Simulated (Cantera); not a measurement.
An isothermal, constant-pressure homogeneous reactor starts with 1.37 % C2H6, 0.491 % O2, 98.1 % N2, equivalence ratio 9.8, at 1600 K and 1.20 bar.

Detailed kinetics in Cantera: GRI-Mech 3.0 (53 species, 325 reactions). GRI-Mech 3.0 stops at C3 and has no aromatics, soot or wall deposition, so with more carbon than oxygen in the feed, carbon stays in small species such as C2H2 where larger ones or solid carbon would form.

One state of this run: x C2H6 = 1.26e-7; x O2 = <1e-12; x HO2 = <1e-12; x CO2 = 0.000248; x NO = 6.92e-9. x: mole fraction; the columns are a selection and need not sum to one.

### Question
Which value of t (s) does it belong to?
A) 0.00181
B) 0.000666
C) 2.00
D) 0.00493

### Answer
C, 2.00
